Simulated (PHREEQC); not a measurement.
PHREEQC input (ion-association model, phreeqc.dat):

```
SOLUTION 1
  temp 25
  units mmol/kgw
  pH 7 charge
  Cl 8.4
END
USE solution 1
INCREMENTAL_REACTIONS true
KINETICS 1
  Pyrite
    -m0 0.012
    -parms 0.3 0.67 0.5 -0.11
  -steps 1.25e+06 1.25e+06 1.25e+06 1.25e+06 1.25e+06 1.25e+06 1.25e+06 1.25e+06 1.25e+06 1.25e+06 1.25e+06 1.25e+06 1.25e+06 1.25e+06 1.25e+06 1.25e+06
  -cvode true
EQUILIBRIUM_PHASES 1
  Fe(OH)3(a) 0 0
  O2(g) -0.68 10
SELECTED_OUTPUT 1
  -reset false
  -pH true
  -pe true
  -ionic_strength true
  -water true
  -kinetic_reactants Pyrite
  -totals Cl Fe S Fe(2) Fe(3) S(-2) S(6)
  -molalities H+ Fe+2 Cl- SO4-2 OH- O2 HSO4- S-2 HS- H2S
    FeOH+ Fe(OH)3- FeCl+ FeSO4 FeHSO4+ Fe(HS)2 Fe(HS)3- Fe+3 FeOH+2 Fe(OH)2+
    Fe(OH)3 Fe(OH)4- Fe(OH)2 Fe2(OH)2+4 Fe3(OH)4+5 FeCl+2 FeCl2+ FeCl3 FeSO4+ FeHSO4+2
    Fe(SO4)2-
  -equilibrium_phases Fe(OH)3(a)
  -saturation_indices Pyrite
PRINT
  -reset false
END
```

Selected output (columns that matter, 16 of 16 rows; time (s) added in front):

```
time (s)	pH	mu	Fe	S	m_H+	m_Cl-	m_SO4-2	m_OH-	m_HSO4-	m_Fe+3	m_FeOH+2	si_Pyrite	k_Pyrite	dk_Pyrite
1.25e+06	2.1124	0.0084349	5.3419e-06	1.0684e-05	0.0084033	0.0083995	6.7649e-06	1.445e-12	3.8381e-06	3.0141e-06	1.7087e-06	-229.23	0.011995	-5.3419e-06
2.5e+06	2.1123	0.0084691	1.0682e-05	2.1364e-05	0.0084066	0.008399	1.343e-05	1.4449e-12	7.6179e-06	5.9407e-06	3.3651e-06	-228.35	0.011989	-5.34e-06
3.75e+06	2.1122	0.0085026	1.602e-05	3.204e-05	0.00841	0.0083986	2.0003e-05	1.4448e-12	1.1343e-05	8.7855e-06	4.9726e-06	-227.83	0.011984	-5.3382e-06
5e+06	2.112	0.0085356	2.1356e-05	4.2713e-05	0.0084133	0.0083981	2.6488e-05	1.4447e-12	1.5018e-05	1.1554e-05	6.5342e-06	-227.47	0.011979	-5.3364e-06
6.25e+06	2.1119	0.0085681	2.6691e-05	5.3382e-05	0.0084166	0.0083977	3.2891e-05	1.4445e-12	1.8645e-05	1.425e-05	8.0529e-06	-227.19	0.011973	-5.3345e-06
7.5e+06	2.1118	0.0086	3.2024e-05	6.4047e-05	0.0084199	0.0083972	3.9217e-05	1.4444e-12	2.2227e-05	1.688e-05	9.5312e-06	-226.96	0.011968	-5.3327e-06
8.75e+06	2.1117	0.0086315	3.7354e-05	7.4709e-05	0.0084232	0.0083968	4.547e-05	1.4442e-12	2.5766e-05	1.9445e-05	1.0971e-05	-226.78	0.011963	-5.3308e-06
1e+07	2.1116	0.0086625	4.2683e-05	8.5367e-05	0.0084265	0.0083964	5.1654e-05	1.444e-12	2.9265e-05	2.195e-05	1.2375e-05	-226.61	0.011957	-5.329e-06
1.125e+07	2.1115	0.008693	4.8011e-05	9.6021e-05	0.0084298	0.008396	5.7772e-05	1.4439e-12	3.2727e-05	2.4399e-05	1.3745e-05	-226.47	0.011952	-5.3271e-06
1.25e+07	2.1113	0.0087232	5.3336e-05	0.00010667	0.0084331	0.0083956	6.3828e-05	1.4437e-12	3.6152e-05	2.6794e-05	1.5083e-05	-226.34	0.011947	-5.3253e-06
1.375e+07	2.1112	0.0087529	5.8659e-05	0.00011732	0.0084364	0.0083953	6.9825e-05	1.4435e-12	3.9543e-05	2.9137e-05	1.639e-05	-226.23	0.011941	-5.3235e-06
1.5e+07	2.1111	0.0087823	6.3981e-05	0.00012796	0.0084397	0.0083949	7.5766e-05	1.4433e-12	4.2901e-05	3.1431e-05	1.7668e-05	-226.13	0.011936	-5.3216e-06
1.625e+07	2.111	0.0088113	6.9301e-05	0.0001386	0.008443	0.0083945	8.1652e-05	1.4432e-12	4.6228e-05	3.368e-05	1.8917e-05	-226.03	0.011931	-5.3198e-06
1.75e+07	2.1109	0.00884	7.4619e-05	0.00014924	0.0084463	0.0083942	8.7488e-05	1.443e-12	4.9526e-05	3.5884e-05	2.0141e-05	-225.95	0.011925	-5.318e-06
1.875e+07	2.1107	0.0088684	7.9935e-05	0.00015987	0.0084495	0.0083938	9.3274e-05	1.4428e-12	5.2795e-05	3.8045e-05	2.1338e-05	-225.87	0.01192	-5.3161e-06
2e+07	2.1106	0.0088964	8.5249e-05	0.0001705	0.0084528	0.0083935	9.9012e-05	1.4426e-12	5.6038e-05	4.0166e-05	2.2512e-05	-225.79	0.011915	-5.3143e-06
```
